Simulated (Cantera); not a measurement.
Input (Python, Cantera) and output of one run.

```python
import numpy as np
import cantera as ct

gas_names = """
    Pb
""".split()
cond_names = """
    I2(cr) I2(L) PbI2(s) PbI2(L)
""".split()


# ... load() reads the species with a 1 bar reference pressure and builds the phases ...
species = {s.name: s for s in load("nasa_gas.yaml", gas_names) + load("nasa_condensed.yaml", cond_names)}
# Each term lists the table entries of one substance; the one whose range holds T is used.
reactions = {
    'I2 + Pb(g) = PbI2':
        [(-1, ['I2(cr)', 'I2(L)']), (-1, ['Pb']), (1, ['PbI2(s)', 'PbI2(L)'])],
}


def pick(names, T):
    return next(species[n] for n in names if species[n].thermo.min_temp <= T <= species[n].thermo.max_temp)


results = []
for label, terms in reactions.items():
    print(label)
    print("     T/K   dH/kJ  dS/(J/K)   dG/kJ   log10 K")
    for T in [350, 375, 400, 425, 450, 475, 500, 525, 550, 575, 600]:
        used = [(nu, pick(names, T)) for nu, names in terms]
        dH = sum(nu * s.thermo.h(T) for nu, s in used) / 1e6
        dS = sum(nu * s.thermo.s(T) for nu, s in used) / 1e3
        dG = dH - T * dS / 1e3
        logK = -dG * 1e6 / (ct.gas_constant * T * np.log(10))
        results.append((label, T, dH, dS, dG, logK, [s.name for _, s in used]))
        print(f"{T:8g} {dH:8.1f} {dS:8.1f} {dG:8.1f} {logK:8.2f}")
```

Result:

```
I2 + Pb(g) = PbI2
     T/K   dH/kJ  dS/(J/K)   dG/kJ   log10 K
     350   -370.5   -116.4   -329.8    49.21
     375   -370.6   -116.5   -326.9    45.53
     400   -386.6   -157.9   -323.4    42.23
     425   -387.1   -159.2   -319.4    39.26
     450   -387.6   -160.4   -315.4    36.61
     475   -388.1   -161.5   -311.4    34.25
     500   -388.6   -162.5   -307.4    32.11
     525   -389.1   -163.5   -303.3    30.18
     550   -389.6   -164.3   -299.2    28.41
     575   -390.0   -165.2   -295.1    26.81
     600   -390.5   -165.9   -290.9    25.33
```

Standard-state values (1 bar) from the NASA 1993 polynomials, evaluated with Cantera. Condensed species are held in their standard states even where they would react or evaporate.
